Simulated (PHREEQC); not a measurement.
Part of a PHREEQC output (ion-association model, phreeqc.dat) (species under 1e-09 mol/kgw left out):

```
Initial solution 1.

-----------------------------Solution composition------------------------------

	Elements           Molality       Moles

	S(6)              4.000e-03   4.000e-03
	Zn                4.000e-03   4.000e-03

----------------------------Description of solution----------------------------

                                       pH  =   5.863      Charge balance
                                       pe  =   4.000
    Specific Conductance (µS/cm,  25°C)  = 702
                        Density (g/cm³)  =   0.99770
                               Volume (L)  =   1.00295
                        Activity of water  =   1.000
                 Ionic strength (mol/kgw)  =   1.228e-02
                       Mass of water (kg)  =   1.000e+00
                 Total alkalinity (eq/kg)  =   1.274e-14
                       Temperature (°C)  =  25.00
                  Electrical balance (eq)  =   2.950e-13
 Percent error, 100*(Cat-|An|)/(Cat+|An|)  =   0.00
                               Iterations  =   5
                                  Total H  = 1.110124e+02
                                  Total O  = 5.552222e+01

----------------------------Distribution of species----------------------------

                                               Log       Log       Log    mole V
   Species          Molality    Activity  Molality  Activity     Gamma  cm³/mol

   H+              1.512e-06   1.371e-06    -5.820    -5.863    -0.043      0.00
   OH-             8.287e-09   7.384e-09    -8.082    -8.132    -0.050     -4.02
   H2O             5.551e+01   9.999e-01     1.744    -0.000     0.000     18.07
S(6)          4.000e-03
   SO4-2           3.049e-03   1.960e-03    -2.516    -2.708    -0.192     14.81
   ZnSO4           9.056e-04   9.082e-04    -3.043    -3.042     0.001     21.71
   Zn(SO4)2-2      2.273e-05   1.447e-05    -4.643    -4.840    -0.196    -12.75
   HSO4-           2.924e-07   2.612e-07    -6.534    -6.583    -0.049     40.35
Zn            4.000e-03
   Zn+2            3.070e-03   1.976e-03    -2.513    -2.704    -0.191    -25.12
   ZnSO4           9.056e-04   9.082e-04    -3.043    -3.042     0.001     21.71
   Zn(SO4)2-2      2.273e-05   1.447e-05    -4.643    -4.840    -0.196    -12.75
   ZnOH+           1.770e-06   1.581e-06    -5.752    -5.801    -0.049     (0)
   Zn(OH)2         1.320e-08   1.324e-08    -7.879    -7.878     0.001     (0)

------------------------------Saturation indices-------------------------------

  Phase               SI** log IAP   log K(298 K,   1 atm)

  H2(g)           -19.78    -22.88   -3.10  H2
  H2O(g)           -1.50     -0.00    1.50  H2O
  O2(g)           -43.74    -46.63   -2.89  O2
  Zn(OH)2(e)       -2.48      9.02   11.50  Zn(OH)2

**For a gas, SI = log10(fugacity). Fugacity = pressure * phi / 1 atm.
  For ideal gases, phi = 1.
```

What share of the Zn does its main species hold, and what mean charge does dissolved Zn carry?

Zn+2 holds 77 % of the Zn; over all its species the charge per Zn is 1.52.

Precipitation was switched off in this run. Species that the database lacks are ignored. Rows of some solids may be left out of the saturation table. The pe isn't typed and stays at its default of 4, so the indices of metals, sulfur and redox gases mean little.
